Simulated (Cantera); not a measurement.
Cantera with NASA thermochemical tables; ideal gases at 1 bar, condensed phases pure. Values are per mole of reaction as written; species without (g) are pure solids or liquids, kept so even where they would boil at 1 bar.

2 Hg(g) + 2 NO(g) = 2 HgO + N₂(g), with ΔH° = -486.8 kJ and ΔS° = -439.2 J/K at 300 K.

How far is the shortcut ΔG° ≈ ΔH°(300 K) − T·ΔS°(300 K) from the full temperature-dependent value at 425, 525, 625, 725, 825 K?


```
T (K)  shortcut (kJ)  full (kJ)  difference (kJ)  difference in log10 K
-----  -------------  ---------  ---------------  ---------------------
425           -300.2     -300.6              0.5                  -0.06
525           -256.3     -257.8              1.5                  -0.15
625           -212.4     -215.5              3.1                  -0.26
725           -168.4     -173.8              5.3                  -0.38
825           -124.5     -132.6              8.1                  -0.51
```
The shortcut ignores the heat-capacity change of the reaction.
